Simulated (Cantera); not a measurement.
Charge: 1 mol TEOS, a varied amount of O3, at 10.5 Torr.

These are equilibrium values from Cantera (NASA tables, ideal gas, pure condensed phases), not measurements of a reactor. Candidate condensed phases: C, C6H6, C7H8, C8H18, H2O, Si, SiC, SiO2; 123 gas species. The feed counts by its element totals alone. The numbers say what is thermodynamically allowed, not how fast it happens.

**Question.** What condenses at these points (T in °C, n(O3) in mol): (650, 1.3); (650, 0.58); (800, 1.3); (550, 0.87); (550, 6.4)?

**Answer.** 
```tsv
T (°C)	n(O3) in mol	condensed phases	Si condensed (%)
650	1.3	C + SiO2	100.0
650	0.58	C + SiO2	100.0
800	1.3	C + SiO2	100.0
550	0.87	C + SiO2	100.0
550	6.4	SiO2	100.0
```
